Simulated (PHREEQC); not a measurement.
0.11 g of hydrous ferric oxide (600 m²/g; 0.2 weak and 0.005 strong sites per Fe, Dzombak-Morel constants, diffuse double layer) in 1 kg of water with 0.05 mol/kgw of an inert sodium salt and 0.0005 mmol/kgw PbCl2 and 0.024 mmol/kgw NaH2PO4, at 25 °C; the pH is set by adding NaOH or the inert anion's acid. O2 is buffered at 0.21 atm. CO2 from the air is kept out. Precipitation was switched off in this run.

The series has 13 steps of pH, from 3 to 9.

Equilibrium calculation in PHREEQC: ion-association model, wateq4f.dat.

Task: Near which pH is half of the Pb sorbed, and on which side is more sorbed?

Result: Near pH 4.2, with more sorbed at higher pH.

Task: Near which pH is half of the P sorbed, and on which side is more sorbed?

Result: Near pH 8.8, with more sorbed at lower pH.

Task: At which pH does the surface charge pass through zero?

Result: Near pH 7.8.

Complexes and solids missing from the database can't appear. H3PO4, which wateq4f.dat lacks, is added to it with the constant of phreeqc.dat. The database has no phosphate complexes of Pb. The oxide is taken as insoluble; below pH 4 it would dissolve.
